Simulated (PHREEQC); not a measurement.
Part of a PHREEQC output (ion-association model, wateq4f.dat) (species under 1e-09 mol/kgw left out):

```
Initial solution 1.

-----------------------------Solution composition------------------------------

	Elements           Molality       Moles

	Cl                1.200e-03   1.200e-03
	Li                1.200e-03   1.200e-03
	Mn(2)             2.200e-04   2.200e-04
	S(6)              1.190e-03   1.190e-03

----------------------------Description of solution----------------------------

                                       pH  =   2.773      Charge balance
                                       pe  =   4.000
                        Activity of water  =   1.000
                 Ionic strength (mol/kgw)  =   4.626e-03
                       Mass of water (kg)  =   1.000e+00
                 Total alkalinity (eq/kg)  =  -1.940e-03
                       Temperature (°C)  =  25.00
                  Electrical balance (eq)  =   2.024e-12
 Percent error, 100*(Cat-|An|)/(Cat+|An|)  =   0.00
                               Iterations  =   6
                                  Total H  = 1.110144e+02
                                  Total O  = 5.551098e+01

----------------------------Distribution of species----------------------------

                                               Log       Log       Log    mole V
   Species          Molality    Activity  Molality  Activity     Gamma  cm³/mol

   H+              1.804e-03   1.688e-03    -2.744    -2.773    -0.029      0.00
   H2O             5.551e+01   9.999e-01     1.744    -0.000     0.000     18.07
Cl            1.200e-03
   Cl-             1.199e-03   1.114e-03    -2.921    -2.953    -0.032     (0)
   MnCl+           7.310e-07   6.803e-07    -6.136    -6.167    -0.031     (0)
Li            1.200e-03
   Li+             1.196e-03   1.115e-03    -2.922    -2.953    -0.031     (0)
   LiSO4-          4.035e-06   3.755e-06    -5.394    -5.425    -0.031     (0)
Mn(2)         2.200e-04
   Mn+2            1.987e-04   1.499e-04    -3.702    -3.824    -0.122     (0)
   MnSO4           2.056e-05   2.058e-05    -4.687    -4.687     0.000     (0)
   MnCl+           7.310e-07   6.803e-07    -6.136    -6.167    -0.031     (0)
S(6)          1.190e-03
   SO4-2           1.029e-03   7.718e-04    -2.987    -3.112    -0.125     (0)
   HSO4-           1.362e-04   1.266e-04    -3.866    -3.897    -0.032     (0)
   MnSO4           2.056e-05   2.058e-05    -4.687    -4.687     0.000     (0)
   LiSO4-          4.035e-06   3.755e-06    -5.394    -5.425    -0.031     (0)

------------------------------Saturation indices-------------------------------

  Phase               SI** log IAP   log K(298 K,   1 atm)

  Birnessite      -28.33     15.27   43.60  MnO2
  H2(g)           -13.55    -16.70   -3.15  H2
  H2O(g)           -1.51     -0.00    1.51  H2O
  Hausmannite     -42.32     18.71   61.03  Mn3O4
  Manganite       -16.85      8.49   25.34  MnOOH
  MnCl2:4H2O      -12.44     -9.73    2.71  MnCl2:4H2O
  MnSO4            -9.61     -6.94    2.67  MnSO4
  Nsutite         -27.30     15.27   42.56  MnO2
  O2(g)           -56.10    -58.99   -2.89  O2
  Pyrochroite     -13.48      1.72   15.20  Mn(OH)2
  Pyrolusite      -26.11     15.27   41.38  MnO2

**For a gas, SI = log10(fugacity). Fugacity = pressure * phi / 1 atm.
  For ideal gases, phi = 1.
```

What share of the Mn does its main species hold, and what mean charge does dissolved Mn carry?

Mn+2 holds 90 % of the Mn; over all its species the charge per Mn is 1.81.

No solid was allowed to form. Complexes and solids missing from the database can't appear. Rows of some solids may be left out of the saturation table. The pe isn't typed and stays at its default of 4, so the indices of metals, sulfur and redox gases mean little.
